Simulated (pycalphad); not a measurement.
An equivalent pycalphad script:

```python
from pycalphad import Database, equilibrium, calculate, variables as v
import numpy as np
db = Database('COST507.tdb')
comps = ['AL', 'MG', 'VA']
phases = ['ALMG_BETA', 'ALMG_EPS', 'ALMG_GAMMA', 'FCC_A1', 'HCP_A3', 'LIQUID']
from pycalphad.mapping import BinaryStrategy
m = BinaryStrategy(db, comps, phases, {v.X('MG'): (0, 1, 0.02), v.T: (350, 1600, 10), v.P: 101325, v.N: 1})
m.do_map()
```

Computed with pycalphad from the COST 507 light-alloy database (1999), at 1 atm. No gas phase is included, though pure Mg would boil below 1600 K. These are 1990s assessments: newer ones move some temperatures and phases. Kinetics are ignored, which matters at the lower temperatures.

Three-phase equilibria found:

```csv
type,reaction on cooling,T (K),Mg in phase 1 (wt.%),Mg in phase 2 (wt.%),Mg in phase 3 (wt.%)
eutectic,liquid → fcc + ALMG_BETA,723.6,15.2,33.9,36.4
eutectic,liquid → ALMG_BETA + ALMG_GAMMA,722.7,36.4,39.9,45.4
eutectic,liquid → ALMG_GAMMA + hcp,709.4,57.5,66.7,87.3
```

Phases 1 to 3 are ordered by rising Mg content. The map covers 350 K to 1600 K; reactions that its mapper missed or could not classify are not listed.

Database names, with the compositions (at.%) that they take in these runs: ALMG_GAMMA: Mg 49-60 Al 40-51; ALMG_BETA: Al 61 Mg 39.
